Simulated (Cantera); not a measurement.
Equilibrium for silicon oxide and oxynitride deposition: HMDSO + O3 + N2

Feed: 1 mol HMDSO, 0.32 mol O3, 1.4 mol N2.

Cantera equilibrium calculation (NASA polynomials, part measured and part estimated; ideal gas, pure solids and liquids). Candidate condensed phases: C, C6H6, C7H8, C8H18, H2O, Si, SiC, SiO2, Si2N2O, Si3N4; 151 gas species. The feed counts by its element totals alone. N2 is the only nitrogen source here; it is nearly inert below about 1500 K, so the nitride shown seldom forms there in practice. Mutual solubility and eutectic melting of coexisting phases are not modelled. The tables hold silica as quartz up to 1696 K and as liquid above; real silica turns to tridymite and cristobalite and melts near 1996 K. Equilibrium is a limit: real reactors are often held back by kinetics, nucleation or transport.

### Question
Map the stable condensed phases over T = 275, 425, 575, 725, 875, 1025, 1175, 1325, 1475, 1625 °C and P in Pa = 5, 26, 140, 710, 3700, 19000, 100000.

### Answer
```
T in °C \ P in Pa
              5     26    140    710   3700  19000 100000
   1625       A      A      A      A      A      A      A
   1475       A      A      A      A      A      A      B
   1325       A      A      A      A      A      C      C
   1175       A      A      A      B      C      C      D
   1025       A      B      C      C      C      D      D
    875       C      C      C      D      D      D      D
    725       D      D      D      D      D      D      D
    575       D      D      D      D      D      D      D
    425       D      D      D      D      D      D      D
    275       D      D      D      D      D      D      D
```
A: C + SiC; B: C + SiC + Si2N2O; C: C + Si2N2O; D: C + SiO2 + Si2N2O.
